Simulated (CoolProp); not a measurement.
The fluid at 274.55 K and 0.0358 MPa is compressed adiabatically to 0.151 MPa with isentropic efficiency 0.85. The same conditions are run with several fluids, on thermodynamics alone (safety and materials aside).

Model: reference Helmholtz-energy equation of state of each fluid (CF3OCH3 (HFE-143m): Akasaka 2012; R152A: Outcalt 1996; fluoroethane (R161): Wu 2012; R1132(E): Akasaka 2024; R143a: Lemmon and Jacobsen 2000), in CoolProp.

**Question.** Rank CF3OCH3 (HFE-143m), R152A, fluoroethane (R161), R1132(E), R143a by work (kJ/kg), highest first.

**Answer.** fluoroethane (R161) (88.3), R1132(E) (66.3), R152A (63.2), R143a (49.2), CF3OCH3 (HFE-143m) (40.6)

```json
[
 {"fluid": "CF3OCH3 (HFE-143m)", "final temperature (K)": "321.0", "final density (kg/m³)": "5.82"},
 {"fluid": "R152A", "final temperature (K)": "337.1", "final density (kg/m³)": "3.63"},
 {"fluid": "fluoroethane (R161)", "final temperature (K)": "345.2", "final density (kg/m³)": "2.56"},
 {"fluid": "R1132(E)", "final temperature (K)": "344.6", "final density (kg/m³)": "3.41"},
 {"fluid": "R143a", "final temperature (K)": "328.5", "final density (kg/m³)": "4.73"}
]
```
